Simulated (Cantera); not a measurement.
Source: NASA polynomial tables (part measured, part estimated), evaluated in Cantera. Values are per mole of reaction as written; species without (g) are pure solids or liquids, kept so even where they would boil at 1 bar.

4 CrN + 5 H₂O₂(g) ⇌ 4 NO(g) + 2 Cr₂O₃ + 10 H(g), with ΔH° = 1425.9 kJ and ΔS° = 829.2 J/K at 300 K.

How far is the shortcut ΔG° ≈ ΔH°(300 K) − T·ΔS°(300 K) from the full temperature-dependent value at 1198, 1248, 1298, 1348, 1398, 1448, 1498, 1548, 1598, 1648 K?


```
T (K)  shortcut (kJ)  full (kJ)  difference (kJ)  difference in log10 K
-----  -------------  ---------  ---------------  ---------------------
1198           432.4      344.3             88.1                  -3.84
1248           391.0      295.6             95.4                  -3.99
1298           349.5      246.7            102.8                  -4.14
1348           308.1      197.7            110.3                  -4.28
1398           266.6      148.6            118.0                  -4.41
1448           225.1       99.5            125.7                  -4.53
1498           183.7       50.2            133.4                  -4.65
1548           142.2        0.9            141.3                  -4.77
1598           100.8      -48.5            149.2                  -4.88
1648            59.3      -97.9            157.2                  -4.98
```
The shortcut ignores the heat-capacity change of the reaction.
